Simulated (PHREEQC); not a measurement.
Part of a PHREEQC output (ion-association model, wateq4f.dat) (species under 1e-09 mol/kgw left out):

```
Initial solution 1.

-----------------------------Solution composition------------------------------

	Elements           Molality       Moles

	Cl                6.200e-04   6.200e-04
	K                 6.200e-04   6.200e-04
	Na                2.600e-02   2.600e-02
	P                 2.800e-01   2.800e-01
	S(6)              1.300e-02   1.300e-02

----------------------------Description of solution----------------------------

                                       pH  =   1.431      Charge balance
                                       pe  =   4.000
                        Activity of water  =   0.994
                 Ionic strength (mol/kgw)  =   7.517e-02
                       Mass of water (kg)  =   1.000e+00
                 Total alkalinity (eq/kg)  =  -2.800e-01
                       Temperature (°C)  =  25.00
                  Electrical balance (eq)  =  -8.842e-15
 Percent error, 100*(Cat-|An|)/(Cat+|An|)  =  -0.00
                               Iterations  =  13
                                  Total H  = 1.118524e+02
                                  Total O  = 5.667822e+01

----------------------------Distribution of species----------------------------

                                               Log       Log       Log    mole V
   Species          Molality    Activity  Molality  Activity     Gamma  cm³/mol

   H+              4.432e-02   3.710e-02    -1.353    -1.431    -0.077      0.00
   H2O             5.551e+01   9.938e-01     1.744    -0.003     0.000     18.07
Cl            6.200e-04
   Cl-             6.200e-04   4.866e-04    -3.208    -3.313    -0.105     (0)
K             6.200e-04
   K+              6.123e-04   4.806e-04    -3.213    -3.318    -0.105     (0)
   KSO4-           7.662e-06   6.170e-06    -5.116    -5.210    -0.094     (0)
Na            2.600e-02
   Na+             2.577e-02   2.060e-02    -1.589    -1.686    -0.097     (0)
   NaSO4-          2.343e-04   1.886e-04    -3.630    -3.724    -0.094     (0)
   NaHPO4-         3.536e-09   2.848e-09    -8.451    -8.546    -0.094     (0)
P             2.800e-01
   H3PO4           2.274e-01   2.314e-01    -0.643    -0.636     0.008     (0)
   H2PO4-          5.260e-02   4.236e-02    -1.279    -1.373    -0.094     (0)
   HPO4-2          1.723e-07   7.089e-08    -6.764    -7.149    -0.386     (0)
   NaHPO4-         3.536e-09   2.848e-09    -8.451    -8.546    -0.094     (0)
S(6)          1.300e-02
   HSO4-           8.287e-03   6.590e-03    -2.082    -2.181    -0.100     (0)
   SO4-2           4.471e-03   1.827e-03    -2.350    -2.738    -0.389     (0)
   NaSO4-          2.343e-04   1.886e-04    -3.630    -3.724    -0.094     (0)
   KSO4-           7.662e-06   6.170e-06    -5.116    -5.210    -0.094     (0)

------------------------------Saturation indices-------------------------------

  Phase               SI** log IAP   log K(298 K,   1 atm)

  H2(g)           -10.86    -14.01   -3.15  H2
  H2O(g)           -1.51     -0.00    1.51  H2O
  Halite           -6.58     -5.00    1.58  NaCl
  Mirabilite       -5.02     -6.14   -1.11  Na2SO4:10H2O
  O2(g)           -61.47    -64.36   -2.89  O2
  Thenardite       -5.93     -6.11   -0.18  Na2SO4

**For a gas, SI = log10(fugacity). Fugacity = pressure * phi / 1 atm.
  For ideal gases, phi = 1.
```

Task: What share of the S does its main species hold, and what mean charge does dissolved S carry?

Result: HSO4- holds 64 % of the S; over all its species the charge per S is -1.34.

This is a speciation only: nothing precipitates in the calculation. H3PO4, which wateq4f.dat lacks, is added to it with the constant of phreeqc.dat. Rows of some solids may be left out of the saturation table. The pe isn't typed and stays at its default of 4, so the indices of metals, sulfur and redox gases mean little.
